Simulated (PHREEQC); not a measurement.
Make-up at 20 °C: 0.26 mol BaCl2, 0.00038 mol CO2 and 0.00016 mol H4SiO4 per kg of water. Closed to the air; pH follows from the charge balance.

Equilibrium calculation in PHREEQC: ion-association model, wateq4f.dat.

Task: Give the saturation index SI = log(IAP/K) of SiO2(a) (SiO2), Chalcedony (SiO2), before anything precipitates. Which could form?

Result: SiO2(a) -0.95; Chalcedony -0.10. All of them are undersaturated. (pH 4.79.)

Caution: at this ionic strength the ion-association model is outside its range; a Pitzer model would be the better tool where its parameters exist.

A positive SI says that a solid can form, not how fast.
